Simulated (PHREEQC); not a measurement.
0.018 g of hydrous ferric oxide (600 m²/g; 0.2 weak and 0.005 strong sites per Fe, Dzombak-Morel constants, diffuse double layer) in 1 kg of water with 0.3 mol/kgw of an inert sodium salt and 0.03 mmol/kgw PbCl2 and 0.00069 mmol/kgw Na2SO4, at 25 °C; the pH is set by adding NaOH or the inert anion's acid. O2 is buffered at 0.21 atm. CO2 from the air is kept out. Nothing may precipitate in this run.

Base run: PHREEQC, ion-association model, wateq4f.dat. Each further column changes one thing. The table gives S sorbed (%).

```csv
pH,base,no electrostatic term (-no_edl),background salt from 0.3 to 0.03 mol/kgw,oxide from 0.018 to 0.09 g/kgw,6.1e-05 mol/kgw NaF added
3,27.5,0.0,[?],66.0,22.4
4.12,24.3,0.0,96.6,[?],[?]
4.88,15.0,0.0,[?],47.0,11.2
6,3.0,0.0,[?],11.6,[?]
7.12,1.1,0.0,12.4,0.9,[?]
7.88,0.3,0.0,2.4,0.1,0.3
9,0.0,0.0,0.1,0.0,0.0
```

Q: Fill in the missing entries.

A: 
- 3, background salt from 0.3 to 0.03 mol/kgw: 98.5
- 4.12, oxide from 0.018 to 0.09 g/kgw: 62.0
- 4.12, 6.1e-05 mol/kgw NaF added: 17.7
- 4.88, background salt from 0.3 to 0.03 mol/kgw: 86.9
- 6, background salt from 0.3 to 0.03 mol/kgw: 38.3
- 6, 6.1e-05 mol/kgw NaF added: 2.5
- 7.12, 6.1e-05 mol/kgw NaF added: 1.0

In at least one series the solution becomes supersaturated in solids that the run did not let form, among them Pb(OH)2. The oxide is taken as insoluble; below pH 4 it would dissolve.
